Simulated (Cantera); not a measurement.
A Cantera script and what it prints.

```python
import numpy as np
import cantera as ct

gas_names = """
    OH H2O
""".split()
cond_names = """
    NbO(s) NbO(L) NbO2(I) NbO2(II) NbO2(III) NbO2(L)
""".split()


# ... load() reads the species with a 1 bar reference pressure and builds the phases ...
species = {s.name: s for s in load("nasa_gas.yaml", gas_names) + load("nasa_condensed.yaml", cond_names)}
# Each term lists the table entries of one substance; the one whose range holds T is used.
reactions = {
    '2 OH(g) + NbO = NbO2 + H2O(g)':
        [(-2, ['OH']), (-1, ['NbO(s)', 'NbO(L)']), (1, ['NbO2(I)', 'NbO2(II)', 'NbO2(III)', 'NbO2(L)']), (1, ['H2O'])],
}


def pick(names, T):
    return next(species[n] for n in names if species[n].thermo.min_temp <= T <= species[n].thermo.max_temp)


results = []
for label, terms in reactions.items():
    print(label)
    print("     T/K   dH/kJ  dS/(J/K)   dG/kJ   log10 K")
    for T in [500, 575, 650, 725, 800, 875, 950, 1025, 1100, 1175]:
        used = [(nu, pick(names, T)) for nu, names in terms]
        dH = sum(nu * s.thermo.h(T) for nu, s in used) / 1e6
        dS = sum(nu * s.thermo.s(T) for nu, s in used) / 1e3
        dG = dH - T * dS / 1e3
        logK = -dG * 1e6 / (ct.gas_constant * T * np.log(10))
        results.append((label, T, dH, dS, dG, logK, [s.name for _, s in used]))
        print(f"{T:8g} {dH:8.1f} {dS:8.1f} {dG:8.1f} {logK:8.2f}")
```

Output:

```
2 OH(g) + NbO = NbO2 + H2O(g)
     T/K   dH/kJ  dS/(J/K)   dG/kJ   log10 K
     500   -696.8   -173.0   -610.3    63.76
     575   -696.9   -173.0   -597.4    54.27
     650   -696.8   -172.9   -584.4    46.96
     725   -696.4   -172.4   -571.4    41.17
     800   -695.9   -171.7   -558.5    36.47
     875   -695.1   -170.7   -545.7    32.58
     950   -694.1   -169.6   -532.9    29.30
    1025   -692.9   -168.5   -520.3    26.51
    1100   -688.1   -164.0   -507.7    24.11
    1175   -686.6   -162.7   -495.4    22.02
```

Standard-state values (1 bar) from the NASA 1993 polynomials, evaluated with Cantera. NbO: taken at fixed stoichiometry. Condensed species are held in their standard states even where they would react or evaporate.
